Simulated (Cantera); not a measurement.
Input (Python, Cantera):

```python
import numpy as np
import cantera as ct

gas = ct.Solution("gri30.yaml")
gas.TPX = 525, 170000, {'C2H6': 1.3, 'O2': 2.5, 'N2': 19}
inlet = ct.Reservoir(gas, clone=True)
gas.equilibrate("HP")  # start burning
reactor = ct.IdealGasConstPressureReactor(gas, energy="on", clone=False)
exhaust = ct.Reservoir(gas, clone=True)
tau = [0.16, 0.059, 0.022, 0.0083, 0.0031, 0.0012, 0.00043, 0.00016, 6.1e-05][0]
for a, b in ((inlet, reactor), (reactor, exhaust)):
    ct.MassFlowController(a, b, mdot=lambda t: reactor.mass / tau)
net = ct.ReactorNet([reactor])
show = ['C2H6', 'O2', 'N2O', 'NO', 'H2O', 'H2O2']

rows = []
print(f"{'tau/s':>10s}{'T/K':>9s}" + "".join(f"{s:>11s}" for s in show))
for tau in [0.16, 0.059, 0.022, 0.0083, 0.0031, 0.0012, 0.00043, 0.00016, 6.1e-05]:
    net.initial_time = 0.0
    net.advance(30 * tau)
    before = gas.X
    net.advance(40 * tau)
    drift = np.max(np.abs(gas.X - before) / (gas.X + 1e-9))
    rows.append([gas.T, *gas[show].X, drift])
    print(f"{tau:10.3e}{gas.T:9.1f}" + "".join(f"{x:11.3e}" for x in gas[show].X))
```

It prints:

```
     tau/s      T/K       C2H6         O2        N2O         NO        H2O       H2O2
 1.600e-01   1462.4  1.249e-04  1.835e-03  2.817e-09  1.671e-08  8.666e-02  1.736e-08
 5.900e-02   1444.9  2.410e-04  3.193e-03  4.970e-09  2.131e-08  8.634e-02  4.075e-08
 2.200e-02   1414.4  5.266e-04  6.003e-03  9.548e-09  2.061e-08  8.494e-02  1.153e-07
 8.300e-03   1316.4  1.977e-03  1.599e-02  1.980e-08  5.149e-09  7.806e-02  1.557e-06
 3.100e-03    525.0  5.702e-02  1.096e-01 -1.644e-22 -6.917e-26 -6.569e-16 -2.286e-18
 1.200e-03    525.0  5.702e-02  1.096e-01 -7.731e-26 -3.253e-29 -3.089e-19 -1.075e-21
 4.300e-04    525.0  5.702e-02  1.096e-01 -4.883e-27 -2.055e-30 -1.951e-20 -6.792e-23
 1.600e-04    525.0  5.702e-02  1.096e-01 -3.085e-28 -1.298e-31 -1.233e-21 -4.290e-24
 6.100e-05    525.0  5.702e-02  1.096e-01 -1.949e-29 -8.198e-33 -7.786e-23 -2.710e-25
```

Cantera simulation using GRI-Mech 3.0 (53 species, 325 reactions); the numbers are that mechanism's predictions, not measurements.
